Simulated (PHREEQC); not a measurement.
A made-up water analysis in mg/kgw, 20 °C, pH 6.67, pe 11.2:

```json
[
 {"constituent": "Na", "mg/kgw": "0.333"},
 {"constituent": "K", "mg/kgw": "0.807"},
 {"constituent": "Ca", "mg/kgw": "1.65"},
 {"constituent": "Mg", "mg/kgw": "0.7"},
 {"constituent": "Cl", "mg/kgw": "1.49"},
 {"constituent": "S(6) as SO4", "mg/kgw": "0.569"},
 {"constituent": "Alkalinity as HCO3", "mg/kgw": "6.89"},
 {"constituent": "Sr", "mg/kgw": "0.191"},
 {"constituent": "Cu(2)", "mg/kgw": "0.0346"},
 {"constituent": "Zn", "mg/kgw": "0.00147"},
 {"constituent": "Cd", "mg/kgw": "0.00688"},
 {"constituent": "Ni", "mg/kgw": "0.0147"},
 {"constituent": "N(5) as NO3", "mg/kgw": "0.00313"}
]
```

Valence states are taken as typed.

All values are PHREEQC results (ion-association model, wateq4f.dat), not measurements.

### Question
Give the saturation index SI = log(IAP/K) of Magnesite (MgCO3), Zn(OH)2-e (Zn(OH)2), Cu(OH)2 (Cu(OH)2), ZnCO3:H2O (ZnCO3:H2O), Tenorite (CuO), before anything precipitates. Which could form?

### Answer
Magnesite -4.28; Zn(OH)2-e -5.85; Cu(OH)2 -2.00; ZnCO3:H2O -5.09; Tenorite -0.98. All of them are undersaturated. (pH 6.67.)

The database's constant for dissolved Cu(OH)2 is higher than later reviews accept. The database's nickel carbonate constants are estimates that later reviews lower a good deal.
